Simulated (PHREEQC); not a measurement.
PHREEQC input (ion-association model with the Davies equation for every ion, phreeqc.dat):

```
SOLUTION 1
  temp 55
  units mol/kgw
  pH 7 charge
  Br 0.52
  Mg 0.26
  C(4) 1 CO2(g) 0
END
```

Output (species under 1e-12 mol/kgw left out):

```
Initial solution 1.

-----------------------------Solution composition------------------------------

	Elements           Molality       Moles

	Br                5.200e-01   5.200e-01
	C(4)              1.505e-02   1.505e-02  Equilibrium with CO2(g)
	Mg                2.600e-01   2.600e-01

----------------------------Description of solution----------------------------

                                       pH  =   3.853      Charge balance
                                       pe  =   4.000
    Specific Conductance (µS/cm,  55°C)  = 65512
                        Density (g/cm³)  =   1.02487
                               Volume (L)  =   1.02310
                        Activity of water  =   0.986
                 Ionic strength (mol/kgw)  =   7.800e-01
                       Mass of water (kg)  =   1.000e+00
                 Total alkalinity (eq/kg)  =  -2.783e-15
                       Total CO2 (mol/kg)  =   1.505e-02
                       Temperature (°C)  =  55.00
                  Electrical balance (eq)  =  -2.192e-14
 Percent error, 100*(Cat-|An|)/(Cat+|An|)  =  -0.00
                               Iterations  =  12
                                  Total H  = 1.110128e+02
                                  Total O  = 5.553650e+01

----------------------------Distribution of species----------------------------

                                               Log       Log       Log    mole V
   Species          Molality    Activity  Molality  Activity     Gamma  cm³/mol

   H+              1.879e-04   1.403e-04    -3.726    -3.853    -0.127      0.00
   OH-             6.895e-10   5.148e-10    -9.161    -9.288    -0.127     -1.94
   H2O             5.551e+01   9.865e-01     1.744    -0.006     0.000     18.28
Br            5.200e-01
   Br-             5.200e-01   3.882e-01    -0.284    -0.411    -0.127     26.03
C(4)          1.505e-02
   CO2             1.484e-02   1.776e-02    -1.829    -1.751     0.078     35.92
   MgHCO3+         1.013e-04   7.563e-05    -3.994    -4.121    -0.127      6.35
   HCO3-           8.653e-05   6.461e-05    -4.063    -4.190    -0.127     28.21
   (CO2)2          1.114e-05   1.333e-05    -4.953    -4.875     0.078     71.84
   MgCO3           3.274e-09   3.918e-09    -8.485    -8.407     0.078    -17.10
   CO3-2           1.032e-10   3.207e-11    -9.986   -10.494    -0.508     -2.19
Mg            2.600e-01
   Mg+2            2.599e-01   8.074e-02    -0.585    -1.093    -0.508    -21.15
   MgHCO3+         1.013e-04   7.563e-05    -3.994    -4.121    -0.127      6.35
   MgOH+           3.237e-08   2.417e-08    -7.490    -7.617    -0.127     (0)
   MgCO3           3.274e-09   3.918e-09    -8.485    -8.407     0.078    -17.10

------------------------------Saturation indices-------------------------------

  Phase               SI** log IAP   log K(328 K,   1 atm)

  CO2(g)           -0.00     -1.75   -1.75  CO2	 Pressure   1.0 atm, phi 0.996
  H2(g)           -15.84    -18.97   -3.14  H2
  H2O(g)           -0.82     -0.01    0.81  H2O
  O2(g)           -42.60    -45.65   -3.05  O2

**For a gas, SI = log10(fugacity). Fugacity = pressure * phi / 1 atm.
  For ideal gases, phi = 1.
```

This is a speciation only: nothing precipitates in the calculation. The ionic strength is past about 0.7 mol/kgw, beyond the range of this activity model, so the values are rough. At this temperature some constants are extrapolated from 25 °C, and those without enthalpy data are left unchanged. Rows of some solids may be left out of the saturation table. The pe isn't typed and stays at its default of 4, so the indices of metals, sulfur and redox gases mean little. Solids whose constants lack an enthalpy keep their 25 °C log K in the table.
